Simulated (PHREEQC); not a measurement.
1.7 g of hydrous ferric oxide (600 m²/g; 0.2 weak and 0.005 strong sites per Fe, Dzombak-Morel constants, diffuse double layer) in 1 kg of water with 0.3 mol/kgw of an inert sodium salt and 0.0087 mmol/kgw NaF and 0.38 mmol/kgw PbCl2, at 25 °C; the pH is set by adding NaOH or the inert anion's acid. O2 is buffered at 0.21 atm. No CO2 enters from the air. Precipitation was switched off in this run.

Computed with PHREEQC (ion-association model, wateq4f.dat).

Question: Predict F sorbed (%), surface charge σ (C/m²) at pH = 5.67, 9.67.

Answer: 
```json
[
 {"pH": "5.67", "F sorbed (%)": "74.3", "surface charge σ (C/m²)": "0.199"},
 {"pH": "9.67", "F sorbed (%)": "0.6", "surface charge σ (C/m²)": "-0.084"}
]
```

Species that the database lacks are ignored. The oxide is taken as insoluble; below pH 4 it would dissolve.
